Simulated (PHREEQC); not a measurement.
## Reverse-osmosis permeate

A made-up water analysis in mg/L, 25 °C, pH 7.81, pe -0.3:

| constituent | mg/L |
|---|---|
| Na | 4.55 |
| K | 0.0452 |
| Ca | 10.8 |
| Mg | 1.02 |
| Cl | 12.6 |
| S(6) as SO4 | 0.802 |
| Alkalinity as HCO3 | 28.2 |
| Mn(2) | 0.0642 |
| Sr | 0.00973 |
| Si as SiO2 | 0.0594 |
| B | 0.0257 |
| Li | 0.00362 |
| Zn | 0.0092 |

Cl is adjusted to close the charge balance.
Valence states are taken as typed.

Equilibrium calculation in PHREEQC: ion-association model, phreeqc.dat.

Q: Give the saturation index SI = log(IAP/K) of Pyrochroite (Mn(OH)2), Quartz (SiO2), Gypsum (CaSO4:2H2O), before anything precipitates. Which could form?

A: Pyrochroite -5.63; Quartz -2.03; Gypsum -4.22. All of them are undersaturated. (pH 7.81.)

The database's zinc carbonate complexes are estimates, stronger than later reviews accept.

A positive SI says that a solid can form, not how fast.
